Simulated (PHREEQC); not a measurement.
Model water analysis in mg/L, 75 °C, pH 6.47, pe 11.1:

```csv
constituent,mg/L
Na,1480
K,98.4
Ca,1100
Mg,45.4
Cl,4400
S(6) as SO4,128
Alkalinity as HCO3,5.91
Ba,2.75
```

Cl is adjusted to close the charge balance.
Valence states are taken as typed.

Model: ion-association model, phreeqc.dat, run in PHREEQC.

This is a speciation only: nothing precipitates in the calculation.

Estimate the specific conductance, density.

specific conductance 29200 µS/cm; density 0.980 g/cm³.

In which forms is S present?

SO4-2 55 %, CaSO4 32 %, NaSO4- 6.7 %, MgSO4 6.4 %, KSO4- 0.6 % of the S.

Saturation is exceeded, for instance for Barite; the values hold only as long as no solid forms. Complexes and solids missing from the database can't appear. Constants without temperature data keep their 25 °C values here.
